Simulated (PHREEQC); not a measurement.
Synthetic water in mg/kgw, 25 °C, pH 3.82, pe 9.6: Na 4800; K 155; Ca 43.5; Mg 387; Cl 879; S(6) as SO4 12700; Fe(3) 690; N(5) as NO3 4.98.

Valence states are taken as typed.

All values are PHREEQC results (ion-association model, phreeqc.dat), not measurements.

### Question
Give the saturation index SI = log(IAP/K) of Gypsum (CaSO4:2H2O), Halite (NaCl), Sylvite (KCl), Jarosite-K (KFe3(SO4)2(OH)6), Goethite (FeOOH), Fe(OH)3(a) (Fe(OH)3), Hematite (Fe2O3), before anything precipitates. Which could form?

### Answer
Gypsum -0.90; Halite -4.21; Sylvite -5.31; Jarosite-K +10.96; Goethite +7.38; Fe(OH)3(a) +1.49; Hematite +16.78. Supersaturated: Jarosite-K, Goethite, Fe(OH)3(a), Hematite. (pH 3.82.)

A positive SI says that a solid can form, not how fast.
